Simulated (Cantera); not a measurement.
Source: NASA polynomial tables (part measured, part estimated), evaluated in Cantera. Values are per mole of reaction as written; species without (g) are pure solids or liquids, kept so even where they would boil at 1 bar. TiO: taken at fixed stoichiometry.

2 Ti4O7 + 6 TiCl3(g) = 9 TiOCl2(g) + 5 TiO, with ΔH° = 2421.7 kJ and ΔS° = 764.2 J/K at 300 K.

Problem. How far is the shortcut ΔG° ≈ ΔH°(300 K) − T·ΔS°(300 K) from the full temperature-dependent value at 1500, 1550, 1600, 1650, 1700, 1750, 1800 K?

Solution. 
```json
[
 {"T (K)": "1500", "shortcut (kJ)": "1275.4", "full (kJ)": "1340.2", "difference (kJ)": "-64.8", "difference in log10 K": "2.26"},
 {"T (K)": "1550", "shortcut (kJ)": "1237.2", "full (kJ)": "1306.0", "difference (kJ)": "-68.9", "difference in log10 K": "2.32"},
 {"T (K)": "1600", "shortcut (kJ)": "1199.0", "full (kJ)": "1271.9", "difference (kJ)": "-72.9", "difference in log10 K": "2.38"},
 {"T (K)": "1650", "shortcut (kJ)": "1160.8", "full (kJ)": "1237.9", "difference (kJ)": "-77.1", "difference in log10 K": "2.44"},
 {"T (K)": "1700", "shortcut (kJ)": "1122.6", "full (kJ)": "1203.9", "difference (kJ)": "-81.3", "difference in log10 K": "2.50"},
 {"T (K)": "1750", "shortcut (kJ)": "1084.4", "full (kJ)": "1169.9", "difference (kJ)": "-85.6", "difference in log10 K": "2.55"},
 {"T (K)": "1800", "shortcut (kJ)": "1046.1", "full (kJ)": "1136.0", "difference (kJ)": "-89.9", "difference in log10 K": "2.61"}
]
```
The shortcut ignores the heat-capacity change of the reaction.
